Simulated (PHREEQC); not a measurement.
Dissolve 0.31 mol/kgw H3PO4, 0.026 mol/kgw Na2CO3 and 0.011 mol/kgw KCl at 25 °C. Closed to the air; pH follows from the charge balance.

The numbers come from PHREEQC with the ion-association model, phreeqc.dat.

```
quantity                   before    after
------------------------  -------  -------
pH                           1.61     1.37
ionic strength (mol/kgw)   0.0926   0.0619
H2PO4- (mol/kgw)           0.0816   0.0509
HPO4-2 (mol/kgw)          4.25e-7  1.38e-7
KHPO4- (mol/kgw)          3.41e-9  1.26e-9
SI of Sylvite (KCl)         -5.04    -5.01
```

Question: Name the change that produced these shifts.
(A) Na2CO3 left out
(B) H3PO4 from 0.31 to 0.062 mol/kgw
(C) H3PO4 replaced by Na3PO4 at the same molality
(D) diluted 2-fold with water
(E) Na2CO3 from 0.026 to 0.0286 mol/kgw

Answer: A, Na2CO3 left out

No solid was allowed to form.
